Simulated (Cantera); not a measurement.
## Reactions in the system I-Mg-O

Standard-state values (1 bar) from the NASA 1993 polynomials, evaluated with Cantera. Values are per mole of reaction as written; species without (g) are pure solids or liquids, kept so even where they would boil at 1 bar.

O₂(g) + 2 Mg → 2 MgO

| T (K) | ΔH° (kJ) | ΔS° (J/K) | ΔG° (kJ) | log10 K |
|---|---|---|---|---|
| 300 | -1202.5 | -216.4 | -1137.6 | 198.07 |
| 400 | -1202.6 | -216.6 | -1115.9 | 145.72 |
| 425 | -1202.5 | -216.4 | -1110.5 | 136.49 |
| 450 | -1202.4 | -216.2 | -1105.1 | 128.28 |
| 475 | -1202.3 | -216.0 | -1099.7 | 120.93 |
| 500 | -1202.2 | -215.7 | -1094.3 | 114.32 |
| 525 | -1202.0 | -215.4 | -1088.9 | 108.34 |
| 550 | -1201.8 | -215.1 | -1083.5 | 102.91 |

O₂(g) + 2 MgI₂ → 2 MgO + 2 I₂(g)

```tsv
T (K)	ΔH° (kJ)	ΔS° (J/K)	ΔG° (kJ)	log10 K
300	-343.8	110.5	-377.0	65.63
400	-346.7	102.2	-387.6	50.61
425	-347.4	100.6	-390.1	47.95
450	-348.0	99.0	-392.6	45.57
475	-348.7	97.6	-395.1	43.44
500	-349.4	96.2	-397.5	41.52
525	-350.0	94.9	-399.9	39.78
550	-350.7	93.6	-402.2	38.20
```

Mg(g) + I₂ → MgI₂

| T (K) | ΔH° (kJ) | ΔS° (J/K) | ΔG° (kJ) | log10 K | condensed phases |
|---|---|---|---|---|---|
| 300 | -514.1 | -135.1 | -473.5 | 82.45 | I₂(s), MgI₂(s) |
| 400 | -530.2 | -176.8 | -459.5 | 60.00 | I₂(l), MgI₂(s) |
| 425 | -530.7 | -178.1 | -455.0 | 55.92 | I₂(l), MgI₂(s) |
| 450 | -531.2 | -179.3 | -450.6 | 52.30 | I₂(l), MgI₂(s) |
| 475 | -531.7 | -180.4 | -446.1 | 49.05 | I₂(l), MgI₂(s) |
| 500 | -532.2 | -181.4 | -441.5 | 46.13 | I₂(l), MgI₂(s) |
| 525 | -532.7 | -182.3 | -437.0 | 43.48 | I₂(l), MgI₂(s) |
| 550 | -533.2 | -183.2 | -432.4 | 41.07 | I₂(l), MgI₂(s) |

3 MgI₂ + O₃(g) → 3 I₂ + 3 MgO

```json
[
 {"T (K)": "300", "ΔH° (kJ)": "-844.7", "ΔS° (J/K)": "-198.8", "ΔG° (kJ)": "-785.0", "log10 K": "136.68", "condensed phases": "MgI₂(s), I₂(s), MgO(s)"},
 {"T (K)": "400", "ΔH° (kJ)": "-794.7", "ΔS° (J/K)": "-69.2", "ΔG° (kJ)": "-767.0", "log10 K": "100.16", "condensed phases": "MgI₂(s), I₂(l), MgO(s)"},
 {"T (K)": "425", "ΔH° (kJ)": "-792.5", "ΔS° (J/K)": "-63.9", "ΔG° (kJ)": "-765.4", "log10 K": "94.07", "condensed phases": "MgI₂(s), I₂(l), MgO(s)"},
 {"T (K)": "450", "ΔH° (kJ)": "-790.4", "ΔS° (J/K)": "-58.9", "ΔG° (kJ)": "-763.8", "log10 K": "88.66", "condensed phases": "MgI₂(s), I₂(l), MgO(s)"},
 {"T (K)": "475", "ΔH° (kJ)": "-788.2", "ΔS° (J/K)": "-54.3", "ΔG° (kJ)": "-762.4", "log10 K": "83.84", "condensed phases": "MgI₂(s), I₂(l), MgO(s)"},
 {"T (K)": "500", "ΔH° (kJ)": "-786.1", "ΔS° (J/K)": "-49.9", "ΔG° (kJ)": "-761.1", "log10 K": "79.51", "condensed phases": "MgI₂(s), I₂(l), MgO(s)"},
 {"T (K)": "525", "ΔH° (kJ)": "-784.0", "ΔS° (J/K)": "-45.8", "ΔG° (kJ)": "-759.9", "log10 K": "75.61", "condensed phases": "MgI₂(s), I₂(l), MgO(s)"},
 {"T (K)": "550", "ΔH° (kJ)": "-781.9", "ΔS° (J/K)": "-41.9", "ΔG° (kJ)": "-758.8", "log10 K": "72.07", "condensed phases": "MgI₂(s), I₂(l), MgO(s)"}
]
```
